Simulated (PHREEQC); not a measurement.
Part of a PHREEQC output (ion-association model, phreeqc.dat) (species under 1e-09 mol/kgw left out):

```
Initial solution 1.

-----------------------------Solution composition------------------------------

	Elements           Molality       Moles

	C(4)              3.907e-04   3.907e-04  Equilibrium with CO2(g)
	F                 2.539e-02   2.539e-02
	N(-3)             1.110e-02   1.110e-02
	P                 6.000e-04   6.000e-04
	Si                4.900e-05   4.900e-05

----------------------------Description of solution----------------------------

                                       pH  =   3.013      Charge balance
                                       pe  =   4.000
    Specific Conductance (µS/cm,  20°C)  = 1497
                        Density (g/cm³)  =   0.99859
                               Volume (L)  =   1.00219
                        Activity of water  =   0.999
                 Ionic strength (mol/kgw)  =   1.222e-02
                       Mass of water (kg)  =   1.000e+00
                 Total alkalinity (eq/kg)  =  -1.490e-02
                       Total CO2 (mol/kg)  =   3.907e-04
                       Temperature (°C)  =  20.00
                  Electrical balance (eq)  =  -7.904e-15
 Percent error, 100*(Cat-|An|)/(Cat+|An|)  =  -0.00
                               Iterations  =  15
                                  Total H  = 1.110727e+02
                                  Total O  = 5.550940e+01

----------------------------Distribution of species----------------------------

                                               Log       Log       Log    mole V
   Species          Molality    Activity  Molality  Activity     Gamma  cm³/mol

   H+              1.070e-03   9.707e-04    -2.971    -3.013    -0.042      0.00
   H2O             5.551e+01   9.994e-01     1.744    -0.000     0.000     18.05
C(4)          3.907e-04
   CO2             3.905e-04   3.916e-04    -3.408    -3.407     0.001     34.19
   HCO3-           1.864e-07   1.674e-07    -6.730    -6.776    -0.047     24.38
   (CO2)2          2.369e-09   2.375e-09    -8.625    -8.624     0.001     68.37
F             2.539e-02
   HF              1.304e-02   1.307e-02    -1.885    -1.884     0.001     12.26
   F-              1.101e-02   9.818e-03    -1.958    -2.008    -0.050     -1.31
   HF2-            5.281e-04   4.723e-04    -3.277    -3.326    -0.048     21.88
   SiF6-2          4.900e-05   3.169e-05    -4.310    -4.499    -0.189     42.51
N(-3)         1.110e-02
   NH4+            1.110e-02   9.862e-03    -1.955    -2.006    -0.051     17.86
   NH3             4.030e-09   4.042e-09    -8.395    -8.393     0.001     24.19
P             6.000e-04
   H2PO4-          5.355e-04   4.808e-04    -3.271    -3.318    -0.047     33.40
   H3PO4           6.449e-05   6.467e-05    -4.190    -4.189     0.001     47.12
   HPO4-2          4.622e-08   2.989e-08    -7.335    -7.524    -0.189      7.14
Si            4.900e-05
   SiF6-2          4.900e-05   3.169e-05    -4.310    -4.499    -0.189     42.51

------------------------------Saturation indices-------------------------------

  Phase               SI** log IAP   log K(293 K,   1 atm)

  Chalcedony       -7.17    -10.78   -3.61  SiO2
  CO2(g)           -2.00     -3.41   -1.41  CO2	 Pressure   0.0 atm, phi 1.000
  H2(g)           -14.07    -17.15   -3.09  H2
  H2O(g)           -1.63     -0.00    1.63  H2O
  NH3(g)          -10.30     -8.39    1.90  NH3
  O2(g)           -56.86    -59.71   -2.85  O2
  Quartz           -6.73    -10.78   -4.06  SiO2
  SiO2(a)          -8.03    -10.78   -2.75  SiO2

**For a gas, SI = log10(fugacity). Fugacity = pressure * phi / 1 atm.
  For ideal gases, phi = 1.
```

Problem. What share of the P does its main species hold, and what mean charge does dissolved P carry?

Solution. H2PO4- holds 89 % of the P; over all its species the charge per P is -0.89.

No solid was allowed to form. SiF6-2 is the database's only silicon fluoride. Rows of some solids may be left out of the saturation table. The pe isn't typed and stays at its default of 4, so the indices of metals, sulfur and redox gases mean little. The printed conductance leaves out ions that have no diffusion coefficient in the database.
